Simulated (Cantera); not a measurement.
A perfectly stirred reactor is fed with C2H6 : O2 : N2 = 1 : 3.65 : 13.7 (molar parts), equivalence ratio 0.96, at 1.97 atm; it is adiabatic with a 475 K inlet, and is followed from long to short residence time, starting on the burning branch (τ in s: 0.21, 0.1, 0.052, 0.026, 0.013, 0.0066, 0.0033, 0.0017, 0.00084, 0.00042, 0.00021, 0.00011, 5.3e-05).

Model: GRI-Mech 3.0 (53 species, 325 reactions), integrated in Cantera.

What does this change do: N2 13.7 to 9.7 parts?


```tsv
quantity	before	after
blow-out, bracketed by the residence times tried	burning at 53.0 µs, the shortest tried	burning at 53.0 µs, the shortest tried
x(C2H6) at τ = 0.210 s	4.32e-8	1.70e-8
x(O2) at τ = 0.210 s	0.0114	0.0201
x(NO) at τ = 0.210 s	0.00303	0.00693
x(C2H4) at τ = 0.210 s	1.05e-7	2.95e-8
x(H) at τ = 0.210 s	0.000453	0.00200
x(C2H6) at τ = 3.30 ms	2.48e-6	1.07e-6
x(O2) at τ = 3.30 ms	0.0167	0.0236
x(NO) at τ = 3.30 ms	0.000555	0.00287
x(C2H4) at τ = 3.30 ms	4.70e-6	1.70e-6
x(H) at τ = 3.30 ms	0.00144	0.00259
```
